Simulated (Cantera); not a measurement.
Feed: 1 mol Al, a varied amount of H2O, 22 mol N2, equilibrated at 94.0 Pa.

Method: chemical equilibrium by Gibbs-energy minimisation in Cantera with the NASA 1993 tables (ideal gas, pure condensed phases). Candidate condensed phases: Al, AlN, Al2O3, H2O; 35 gas species. Mutual solubility and eutectic melting of coexisting phases are not modelled. Condensed phases not in the tables: aluminium oxynitride. The numbers say what is thermodynamically allowed, not how fast it happens.

What condenses at these points (T in K, n(H2O) in mol): (1248, 0.67); (1323, 0.43); (1998, 0.43); (1848, 0.23); (1473, 1.4); (1698, 0.37)?


```tsv
T (K)	n(H2O) in mol	condensed phases	Al condensed (%)
1248	0.67	AlN + Al2O3	100.0
1323	0.43	AlN + Al2O3	100.0
1998	0.43	Al2O3	16.8
1848	0.23	gas only	0.0
1473	1.4	AlN + Al2O3	100.0
1698	0.37	AlN + Al2O3	97.5
```
